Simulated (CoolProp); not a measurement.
A single-stage vapour-compression cycle with the fluid: evaporating at 325.15 K (dew point), condensing at 380.15 K (bubble point), superheat 2 K, subcooling 5 K, compressor efficiency 0.6, no pressure losses. The same conditions are run with several fluids, on thermodynamics alone (safety and materials aside).

Model: reference Helmholtz-energy equation of state of each fluid (R1233zd(E): Akasaka 2022; n-perfluorohexane: Gao 2022; cis-2-butene: Lemmon 2005; water: Wagner 2002; R114: Platzer 1990; acetone: Lemmon 2006), in CoolProp. The equations of Platzer and Polt are older, rougher fits.

```tsv
fluid	cooling COP	pressure ratio	discharge temperature (K)	refrigerating effect (kJ/kg)	volumetric capacity (kJ/m³)
R1233zd(E)	2.66	3.89	389.7	112	1840
n-perfluorohexane	1.84	4.98	380.1	31.0	345
cis-2-butene	2.68	3.46	394.9	237	2590
water	2.90	9.50	707.0	2170	197
R114	2.33	3.46	381.4	62.9	2120
acetone	3.08	5.05	418.0	394	775
```

The compression ends wet for: n-perfluorohexane.
